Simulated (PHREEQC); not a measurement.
Part of a PHREEQC output (ion-association model, wateq4f.dat) (species under 1e-09 mol/kgw left out):

```
Initial solution 1.

-----------------------------Solution composition------------------------------

	Elements           Molality       Moles

	Ca                1.600e-03   1.600e-03
	Cl                3.200e-03   3.200e-03
	Fe(2)             1.300e-02   1.300e-02
	S(6)              7.700e-02   7.700e-02

----------------------------Description of solution----------------------------

                                       pH  =   1.273      Charge balance
                                       pe  =   4.000
                        Activity of water  =   0.997
                 Ionic strength (mol/kgw)  =   1.046e-01
                       Mass of water (kg)  =   1.000e+00
                 Total alkalinity (eq/kg)  =  -1.280e-01
                       Temperature (°C)  =  60.00
                  Electrical balance (eq)  =  -8.804e-11
 Percent error, 100*(Cat-|An|)/(Cat+|An|)  =  -0.00
                               Iterations  =   8
                                  Total H  = 1.111404e+02
                                  Total O  = 5.581422e+01

----------------------------Distribution of species----------------------------

                                               Log       Log       Log    mole V
   Species          Molality    Activity  Molality  Activity     Gamma  cm³/mol

   H+              6.552e-02   5.332e-02    -1.184    -1.273    -0.089      0.00
   H2O             5.551e+01   9.974e-01     1.744    -0.001     0.000     18.32
Ca            1.600e-03
   Ca+2            9.908e-04   3.588e-04    -3.004    -3.445    -0.441     (0)
   CaSO4           3.511e-04   3.597e-04    -3.455    -3.444     0.010     (0)
   CaHSO4+         2.581e-04   1.975e-04    -3.588    -3.705    -0.116     (0)
Cl            3.200e-03
   Cl-             3.188e-03   2.382e-03    -2.497    -2.623    -0.127     (0)
   FeCl+           1.221e-05   9.377e-06    -4.913    -5.028    -0.115     (0)
Fe(2)         1.300e-02
   Fe+2            7.645e-03   2.852e-03    -2.117    -2.545    -0.428     (0)
   FeSO4           3.291e-03   3.372e-03    -2.483    -2.472     0.010     (0)
   FeHSO4+         2.051e-03   1.569e-03    -2.688    -2.804    -0.116     (0)
   FeCl+           1.221e-05   9.377e-06    -4.913    -5.028    -0.115     (0)
S(6)          7.700e-02
   HSO4-           6.017e-02   4.577e-02    -1.221    -1.339    -0.119     (0)
   SO4-2           1.088e-02   3.750e-03    -1.963    -2.426    -0.463     (0)
   FeSO4           3.291e-03   3.372e-03    -2.483    -2.472     0.010     (0)
   FeHSO4+         2.051e-03   1.569e-03    -2.688    -2.804    -0.116     (0)
   CaSO4           3.511e-04   3.597e-04    -3.455    -3.444     0.010     (0)
   CaHSO4+         2.581e-04   1.975e-04    -3.588    -3.705    -0.116     (0)

------------------------------Saturation indices-------------------------------

  Phase               SI** log IAP   log K(333 K,   1 atm)

  Gypsum           -1.22     -5.87   -4.65  CaSO4:2H2O
  H2(g)           -10.55    -13.83   -3.29  H2
  H2O(g)           -0.70     -0.00    0.70  H2O
  Melanterite      -3.11     -4.98   -1.87  FeSO4:7H2O
  O2(g)           -51.55    -54.61   -3.06  O2
  Portlandite     -21.31     -0.90   20.41  Ca(OH)2

**For a gas, SI = log10(fugacity). Fugacity = pressure * phi / 1 atm.
  For ideal gases, phi = 1.
```

**Question.** What share of the Fe does its main species hold, and what mean charge does dissolved Fe carry?

**Answer.** Fe+2 holds 59 % of the Fe; over all its species the charge per Fe is 1.33.

This is a speciation only: nothing precipitates in the calculation. Species that the database lacks are ignored. At this temperature some constants are extrapolated from 25 °C, and those without enthalpy data are left unchanged. Rows of some solids may be left out of the saturation table. The pe isn't typed and stays at its default of 4, so the indices of metals, sulfur and redox gases mean little. Solids whose constants lack an enthalpy keep their 25 °C log K in the table.
